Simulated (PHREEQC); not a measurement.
Part of a PHREEQC output (ion-association model, phreeqc.dat) (species under 1e-09 mol/kgw left out):

```
Initial solution 1.

-----------------------------Solution composition------------------------------

	Elements           Molality       Moles

	Cu(2)             1.300e-01   1.300e-01
	N(5)              2.600e-01   2.600e-01
	S(6)              2.600e-04   2.600e-04

----------------------------Description of solution----------------------------

                                       pH  =   3.391      Charge balance
                                       pe  =   4.000
    Specific Conductance (µS/cm,  40°C)  = 28980
                        Density (g/cm³)  =   1.01161
                               Volume (L)  =   1.01265
                        Activity of water  =   0.993
                 Ionic strength (mol/kgw)  =   3.901e-01
                       Mass of water (kg)  =   1.000e+00
                 Total alkalinity (eq/kg)  =  -5.200e-04
                       Temperature (°C)  =  40.00
                  Electrical balance (eq)  =   3.906e-12
 Percent error, 100*(Cat-|An|)/(Cat+|An|)  =   0.00
                               Iterations  =   7
                                  Total H  = 1.110130e+02
                                  Total O  = 5.628727e+01

----------------------------Distribution of species----------------------------

                                               Log       Log       Log    mole V
   Species          Molality    Activity  Molality  Activity     Gamma  cm³/mol

   H+              5.285e-04   4.061e-04    -3.277    -3.391    -0.114      0.00
   H2O             5.551e+01   9.934e-01     1.744    -0.003     0.000     18.16
Cu(2)         1.300e-01
   Cu+2            1.298e-01   3.380e-02    -0.887    -1.471    -0.585    -25.63
   CuSO4           1.560e-04   1.706e-04    -3.807    -3.768     0.039     14.62
   Cu2(OH)2+2      4.490e-06   1.235e-06    -5.348    -5.908    -0.561     (0)
   CuOH+           1.249e-06   8.268e-07    -5.903    -6.083    -0.179     (0)
   Cu(OH)2         3.862e-09   4.225e-09    -8.413    -8.374     0.039     (0)
N(5)          2.600e-01
   NO3-            2.600e-01   1.633e-01    -0.585    -0.787    -0.202     31.24
S(6)          2.600e-04
   CuSO4           1.560e-04   1.706e-04    -3.807    -3.768     0.039     14.62
   SO4-2           1.023e-04   2.241e-05    -3.990    -4.650    -0.660     18.35
   HSO4-           1.726e-06   1.250e-06    -5.763    -5.903    -0.140     41.60

------------------------------Saturation indices-------------------------------

  Phase               SI** log IAP   log K(313 K,   1 atm)

  H2(g)           -14.87    -17.99   -3.13  H2
  H2O(g)           -1.14     -0.00    1.14  H2O
  O2(g)           -48.80    -51.79   -2.98  O2

**For a gas, SI = log10(fugacity). Fugacity = pressure * phi / 1 atm.
  For ideal gases, phi = 1.
```

### Question
What share of the S does its main species hold, and what mean charge does dissolved S carry?

### Answer
CuSO4 holds 60 % of the S; over all its species the charge per S is -0.79.

This is a speciation only: nothing precipitates in the calculation. Away from 25 °C the constants follow the database's enthalpies or fits; those with neither stay at their 25 °C values. Rows of some solids may be left out of the saturation table. The pe isn't typed and stays at its default of 4, so the indices of metals, sulfur and redox gases mean little. Solids whose constants lack an enthalpy keep their 25 °C log K in the table.
